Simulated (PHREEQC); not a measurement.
Model water analysis in mg/L, 25 °C, pH 6.32, pe -0.1:

| constituent | mg/L |
|---|---|
| Na | 34.1 |
| K | 10.1 |
| Ca | 7.26 |
| Mg | 6.59 |
| Cl | 60.1 |
| S(6) as SO4 | 34.5 |
| Alkalinity as HCO3 | 11.9 |
| Ba | 2.75 |
| B | 0.282 |
| Sr | 1.09 |

Valence states are taken as typed.

Model: ion-association model, phreeqc.dat, run in PHREEQC.

Precipitation was switched off in this run.

Task: What specific conductance, charge-balance error does the model give?

Result: specific conductance 318 µS/cm; charge-balance error 2.0 %.

Task: In which forms is Ca present?

Result: Ca+2 96 %, CaSO4 3.5 % of the Ca.

Examples of supersaturated solids here: Barite. Others may be too. Species that the database lacks are ignored.
